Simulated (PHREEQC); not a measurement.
Part of a PHREEQC output (ion-association model, phreeqc.dat) (species under 1e-09 mol/kgw left out):

```
Initial solution 1.

-----------------------------Solution composition------------------------------

	Elements           Molality       Moles

	C(4)              2.300e-02   2.300e-02
	K                 3.420e-02   3.420e-02

----------------------------Description of solution----------------------------

                                       pH  =   9.972      Charge balance
                                       pe  =   4.000
    Specific Conductance (µS/cm,  35°C)  = 4833
                        Density (g/cm³)  =   0.99617
                               Volume (L)  =   1.00659
                        Activity of water  =   0.999
                 Ionic strength (mol/kgw)  =   4.516e-02
                       Mass of water (kg)  =   1.000e+00
                 Total alkalinity (eq/kg)  =   3.420e-02
                       Total CO2 (mol/kg)  =   2.300e-02
                       Temperature (°C)  =  35.00
                  Electrical balance (eq)  =  -1.782e-14
 Percent error, 100*(Cat-|An|)/(Cat+|An|)  =  -0.00
                               Iterations  =   9
                                  Total H  = 1.110247e+02
                                  Total O  = 5.557545e+01

----------------------------Distribution of species----------------------------

                                               Log       Log       Log    mole V
   Species          Molality    Activity  Molality  Activity     Gamma  cm³/mol

   OH-             2.400e-04   1.957e-04    -3.620    -3.708    -0.089     -3.61
   H2O             5.551e+01   9.990e-01     1.744    -0.000     0.000     18.12
C(4)          2.300e-02
   HCO3-           1.204e-02   1.001e-02    -1.920    -2.000    -0.080     25.54
   CO3-2           1.096e-02   5.246e-03    -1.960    -2.280    -0.320     -4.12
   CO2             2.162e-06   2.185e-06    -5.665    -5.661     0.005     34.92
K             3.420e-02
   K+              3.420e-02   2.793e-02    -1.466    -1.554    -0.088      9.45

------------------------------Saturation indices-------------------------------

  Phase               SI** log IAP   log K(308 K,   1 atm)

  CO2(g)           -4.08     -5.66   -1.58  CO2
  H2(g)           -28.01    -31.14   -3.12  H2
  H2O(g)           -1.26     -0.00    1.26  H2O
  O2(g)           -24.03    -26.99   -2.96  O2

**For a gas, SI = log10(fugacity). Fugacity = pressure * phi / 1 atm.
  For ideal gases, phi = 1.
```

### Question
What share of the C does its main species hold, and what mean charge does dissolved C carry?

### Answer
HCO3- holds 52 % of the C; over all its species the charge per C is -1.48.

Precipitation was switched off in this run. Rows of some solids may be left out of the saturation table. The pe isn't typed and stays at its default of 4, so the indices of metals, sulfur and redox gases mean little. Solids whose constants lack an enthalpy keep their 25 °C log K in the table.
